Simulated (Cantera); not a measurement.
# Reactions in the system Cs-H-N-O

Cantera with NASA thermochemical tables; ideal gases at 1 bar, condensed phases pure. Values are per mole of reaction as written; species without (g) are pure solids or liquids, kept so even where they would boil at 1 bar.

NH3(g) + 2 CsOH ⇌ NO2(g) + 5 H(g) + 2 Cs

```tsv
T (K)	ΔH° (kJ)	ΔS° (J/K)	ΔG° (kJ)	log10 K	condensed phases
300	2003.6	594.2	1825.4	-317.82	CsOH(s), Cs(s)
375	2010.0	614.7	1779.5	-247.87	CsOH(s), Cs(l)
525	1997.0	587.9	1688.4	-167.98	CsOH(s), Cs(l)
675	1987.9	572.4	1601.6	-123.93	CsOH(l), Cs(l)
825	1987.8	572.2	1515.7	-95.96	CsOH(l), Cs(l)
975	1987.4	571.8	1429.9	-76.60	CsOH(l), Cs(l)
```
